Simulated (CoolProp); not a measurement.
R1234ze(Z) at 293.15 K and 4.54 MPa is throttled through a valve to 2.35 MPa with no heat exchange. Each further row changes one setting.

Computed with CoolProp (reference Helmholtz-energy equation of state, Akasaka 2019).

```json
[
 {"case": "as stated", "temperature change (K)": "+0.6", "final density (kg/m³)": "1240"},
 {"case": "outlet pressure 0.705 MPa", "temperature change (K)": "+1.0", "final density (kg/m³)": "1240"},
 {"case": "outlet pressure 3.06 MPa", "temperature change (K)": "+0.4", "final density (kg/m³)": "1250"}
]
```
